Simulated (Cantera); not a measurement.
# Adiabatic ignition

An adiabatic, constant-pressure homogeneous reactor starts with 1.34 % C₂H₄, 7.59 % O₂, 91.1 % N₂, equivalence ratio 0.53, at 1625 K and 4.50 bar.

Cantera simulation using GRI-Mech 3.0 (53 species, 325 reactions); the numbers are that mechanism's predictions, not measurements. GRI-Mech 3.0 was tuned for natural gas; its chemistry of ethylene as a main component is partial and can be far from experiment.

```csv
t (s),T (K),x C₂H₄,x O₂,x O,x C₂H₆,x CH₂O,x N₂O
7.00e-6,1625,0.0133,0.0758,1.24e-5,6.30e-8,1.53e-5,5.67e-10
1.74e-5,1865,2.68e-8,0.0436,0.00504,2.82e-12,8.32e-7,5.87e-7
4.33e-5,1978,<1e-12,0.0375,0.00414,<1e-12,2.89e-11,1.43e-6
0.000108,2059,<1e-12,0.0360,0.00151,<1e-12,2.52e-12,1.79e-6
0.000267,2091,<1e-12,0.0356,0.000451,<1e-12,<1e-12,1.49e-6
0.000665,2101,<1e-12,0.0355,0.000167,<1e-12,<1e-12,7.26e-7
0.00165,2103,<1e-12,0.0355,0.000127,<1e-12,<1e-12,5.54e-7
0.00411,2103,<1e-12,0.0355,0.000126,<1e-12,<1e-12,5.51e-7
0.0102,2102,<1e-12,0.0355,0.000126,<1e-12,<1e-12,5.51e-7
0.0254,2102,<1e-12,0.0354,0.000126,<1e-12,<1e-12,5.50e-7
0.0632,2101,<1e-12,0.0352,0.000125,<1e-12,<1e-12,5.48e-7
0.157,2099,<1e-12,0.0348,0.000123,<1e-12,<1e-12,5.44e-7
0.390,2096,<1e-12,0.0342,0.000119,<1e-12,<1e-12,5.39e-7
0.971,2094,<1e-12,0.0336,0.000116,<1e-12,<1e-12,5.36e-7
2.41,2093,<1e-12,0.0334,0.000115,<1e-12,<1e-12,5.35e-7
6.00,2093,<1e-12,0.0334,0.000115,<1e-12,<1e-12,5.35e-7
```
x: mole fraction; the columns are a selection and need not sum to one.

```yaml
time_of_steepest_temperature_rise: 12.9 µs
temperature at 6.00 s: 2093 K
equilibrium_temperature: 2093 K
x(C₂H₄) at 6.00 s: <1e-12 (gas-phase equilibrium <1e-12)
x(O₂) at 6.00 s: 0.0334 (gas-phase equilibrium 0.0334)
x(O) at 6.00 s: 0.000115 (gas-phase equilibrium 0.000115)
```
